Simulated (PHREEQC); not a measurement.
PHREEQC input (ion-association model, wateq4f.dat):

```
SOLUTION_MASTER_SPECIES
  Tma  Tma+  0  Tma  74.145  # tetramethylammonium, taken as a free cation
SOLUTION_SPECIES
  Tma+ = Tma+
    -log_k 0
    -gamma 4.0 0
SOLUTION 1
  temp 25
  units mol/kgw
  pH 7 charge
  F 0.37112
  Tma 0.36
  Si 0.00052
  N(-3) 0.00104
  S(6) 0.0077
END
```

Output:

```
Initial solution 1.

-----------------------------Solution composition------------------------------

	Elements           Molality       Moles

	F                 3.711e-01   3.711e-01
	N(-3)             1.040e-03   1.040e-03
	S(6)              7.700e-03   7.700e-03
	Si                5.200e-04   5.200e-04
	Tma               3.600e-01   3.600e-01

----------------------------Description of solution----------------------------

                                       pH  =   4.496      Charge balance
                                       pe  =   4.000
                        Activity of water  =   0.988
                 Ionic strength (mol/kgw)  =   3.692e-01
                       Mass of water (kg)  =   1.000e+00
                 Total alkalinity (eq/kg)  =  -2.548e-02
                       Temperature (°C)  =  25.00
                  Electrical balance (eq)  =  -7.839e-12
 Percent error, 100*(Cat-|An|)/(Cat+|An|)  =  -0.00
                               Iterations  =  27
                                  Total H  = 1.110400e+02
                                  Total O  = 5.553702e+01

----------------------------Distribution of species----------------------------

                                               Log       Log       Log    mole V
   Species          Molality    Activity  Molality  Activity     Gamma  cm³/mol

   H+              4.121e-05   3.193e-05    -4.385    -4.496    -0.111      0.00
   OH-             4.714e-10   3.097e-10    -9.327    -9.509    -0.182     (0)
   H2O             5.551e+01   9.877e-01     1.744    -0.005     0.000     18.07
F             3.711e-01
   F-              3.314e-01   2.177e-01    -0.480    -0.662    -0.182     (0)
   HF2-            1.326e-02   8.709e-03    -1.878    -2.060    -0.182     (0)
   HF              9.575e-03   1.042e-02    -2.019    -1.982     0.037     (0)
   SiF6-2          5.200e-04   1.246e-04    -3.284    -3.904    -0.620     (0)
   H2F2            2.601e-04   2.832e-04    -3.585    -3.548     0.037     (0)
H(0)          1.326e-20
   H2              6.628e-21   7.216e-21   -20.179   -20.142     0.037     (0)
N(-3)         1.040e-03
   NH4+            1.016e-03   7.422e-04    -2.993    -3.130    -0.136     (0)
   NH4SO4-         2.427e-05   1.698e-05    -4.615    -4.770    -0.155     (0)
   NH3             1.325e-08   1.325e-08    -7.878    -7.878     0.000     (0)
O(0)          0.000e+00
   O2              0.000e+00   0.000e+00   -52.144   -52.107     0.037     (0)
S(6)          7.700e-03
   SO4-2           7.668e-03   1.776e-03    -2.115    -2.751    -0.635     (0)
   NH4SO4-         2.427e-05   1.698e-05    -4.615    -4.770    -0.155     (0)
   HSO4-           8.029e-06   5.513e-06    -5.095    -5.259    -0.163     (0)
Si            5.200e-04
   SiF6-2          5.200e-04   1.246e-04    -3.284    -3.904    -0.620     (0)
   H4SiO4          6.503e-13   7.080e-13   -12.187   -12.150     0.037     (0)
   H3SiO4-         4.863e-18   3.270e-18   -17.313   -17.485    -0.172     (0)
   H2SiO4-2        2.752e-26   6.967e-27   -25.560   -26.157    -0.597     (0)
Tma           3.600e-01
   Tma+            3.600e-01   2.421e-01    -0.444    -0.616    -0.172     (0)

------------------------------Saturation indices-------------------------------

  Phase               SI** log IAP   log K(298 K,   1 atm)

  Chalcedony       -8.59    -12.14   -3.55  SiO2
  Cristobalite     -8.55    -12.14   -3.59  SiO2
  H2(g)           -16.99    -20.14   -3.15  H2
  H2O(g)           -1.52     -0.01    1.51  H2O
  NH3(g)           -9.65     -7.88    1.77  NH3
  O2(g)           -49.22    -52.11   -2.89  O2
  Quartz           -8.16    -12.14   -3.98  SiO2
  Silicagel        -9.12    -12.14   -3.02  SiO2
  SiO2(a)          -9.43    -12.14   -2.71  SiO2

**For a gas, SI = log10(fugacity). Fugacity = pressure * phi / 1 atm.
  For ideal gases, phi = 1.
```

Precipitation was switched off in this run. (CH3)4N+ isn't in the database: it is added as a free cation with an ion size of 4 Å. SiF6-2 is the database's only silicon fluoride. Rows of some solids may be left out of the saturation table. The pe isn't typed and stays at its default of 4, so the indices of metals, sulfur and redox gases mean little.
